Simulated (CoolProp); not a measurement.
A single-stage vapour-compression cycle with the fluid: evaporating at 285.15 K (dew point), condensing at 354.15 K (bubble point), superheat 2 K, subcooling 5 K, compressor efficiency 0.85, no pressure losses. The same conditions are run with several fluids, on thermodynamics alone (safety and materials aside).

Model: reference Helmholtz-energy equation of state of each fluid (R11: Jacobsen 1992; fluoroethane (R161): Wu 2012; propyne: Polt 1992; diethyl ether: Thol 2014; R1224YDZ: Akasaka 2023; R245fa: Akasaka 2015), in CoolProp. The equations of Platzer and Polt are older, rougher fits.

```json
[
 {"fluid": "R11", "cooling COP": "2.83", "pressure ratio": "8.17", "discharge temperature (K)": "372.2", "refrigerating effect (kJ/kg)": "129", "volumetric capacity (kJ/m³)": "500"},
 {"fluid": "fluoroethane (R161)", "cooling COP": "2.31", "pressure ratio": "5.25", "discharge temperature (K)": "383.6", "refrigerating effect (kJ/kg)": "207", "volumetric capacity (kJ/m³)": "3020"},
 {"fluid": "propyne", "cooling COP": "2.63", "pressure ratio": "5.82", "discharge temperature (K)": "383.3", "refrigerating effect (kJ/kg)": "321", "volumetric capacity (kJ/m³)": "2310"},
 {"fluid": "diethyl ether", "cooling COP": "2.59", "pressure ratio": "9.76", "discharge temperature (K)": "354.1", "refrigerating effect (kJ/kg)": "226", "volumetric capacity (kJ/m³)": "305"},
 {"fluid": "R1224YDZ", "cooling COP": "2.45", "pressure ratio": "8.30", "discharge temperature (K)": "354.1", "refrigerating effect (kJ/kg)": "95.8", "volumetric capacity (kJ/m³)": "565"},
 {"fluid": "R245fa", "cooling COP": "2.47", "pressure ratio": "9.03", "discharge temperature (K)": "354.2", "refrigerating effect (kJ/kg)": "112", "volumetric capacity (kJ/m³)": "587"}
]
```

The compression ends wet for: diethyl ether; R1224YDZ; R245fa.
